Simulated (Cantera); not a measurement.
A freely propagating, adiabatic, planar premixed flame of C2H6 : O2 : N2 = 1 : 3.72 : 14 (molar parts), unburnt at 300 K and 0.987 atm; mixture-averaged transport, grid criteria slope 0.08 and curve 0.16, no radiation.

Detailed kinetics in Cantera: GRI-Mech 3.0 (53 species, 325 reactions). Burning velocities carry a grid error of a few per cent, more on coarse grids.

Q: What does this change do: inlet temperature 300 to 650 K?

A: 
| quantity | before | after |
|---|---|---|
| laminar burning velocity | 40.6 cm/s | 159 cm/s |
| thermal thickness | 0.391 mm | 0.285 mm |
| peak x(CH2CO) | 0.000752 | 0.00102 |
| peak x(H) | 0.00621 | 0.00969 |
| peak x(HCN) | 2.07e-6 | 3.61e-6 |
| peak x(CH3) | 0.00221 | 0.00364 |

Q: What does this change do: C2H6 1 to 0.77 parts?

A: 
```csv
quantity,before,after
laminar burning velocity,40.6 cm/s,26.1 cm/s
thermal thickness,0.391 mm,0.511 mm
peak x(CH2CO),0.000752,0.000612
peak x(H),0.00621,0.00226
peak x(HCN),2.07e-6,2.31e-7
peak x(CH3),0.00221,0.000916
```
